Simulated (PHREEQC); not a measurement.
Synthetic water in mg/kgw, 25 °C, pH 5.98, pe 0: Na 18.7; K 8.76; Ca 26.6; Mg 15.3; Cl 40.8; S(6) as SO4 92.8; Alkalinity as HCO3 27.2; N(-3) as NH4 0.00712; Fe(2) 0.266; Li 0.00484; Ba 0.432; Si as SiO2 2.7.

Valence states are taken as typed.

Computed with PHREEQC (ion-association model, phreeqc.dat).

Problem. The ionic strength comes out as 0.00539 mol/kgw. What activity coefficients do Mg+2, H+, Cl-, SO4-2, CaHCO3+ get?

Solution. Mg+2 0.74, H+ 0.93, Cl- 0.92, SO4-2 0.73, CaHCO3+ 0.93.

This is a speciation only: nothing precipitates in the calculation. Examples of supersaturated solids here: Barite. Others may be too. Species that the database lacks are ignored.
